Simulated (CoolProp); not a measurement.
A single-stage vapour-compression cycle with the fluid: evaporating at 306.15 K (dew point), condensing at 331.15 K (bubble point), superheat 2 K, subcooling 2 K, compressor efficiency 0.75, no pressure losses. The same conditions are run with several fluids, on thermodynamics alone (safety and materials aside).

Values from CoolProp's reference Helmholtz-energy equation of state of each fluid (neopentane: Lemmon 2006; R1233zd(E): Akasaka 2022; CF3OCH3 (HFE-143m): Akasaka 2012; chloromethane (R40): Thol 2014; R115: Lemmon 2016; R507A: Lemmon 2003). Blends and air are pseudo-pure fits.

**Question.** Rank neopentane, R1233zd(E), CF3OCH3 (HFE-143m), chloromethane (R40), R115, R507A by cooling COP, highest first.

**Answer.** R1233zd(E) (8.38), chloromethane (R40) (8.27), neopentane (8.14), CF3OCH3 (HFE-143m) (7.76), R115 (6.75), R507A (6.45)

| fluid | pressure ratio | discharge temperature (K) | refrigerating effect (kJ/kg) | volumetric capacity (kJ/m³) |
|---|---|---|---|---|
| neopentane | 1.99 | 331.2 | 244 | 1630 |
| R1233zd(E) | 2.15 | 335.5 | 160 | 1490 |
| CF3OCH3 (HFE-143m) | 1.89 | 336.6 | 137 | 4680 |
| chloromethane (R40) | 1.88 | 359.6 | 327 | 5310 |
| R115 | 1.78 | 333.6 | 62.8 | 5450 |
| R507A | 1.79 | 339.5 | 89.2 | 7610 |

The compression ends wet for: neopentane.
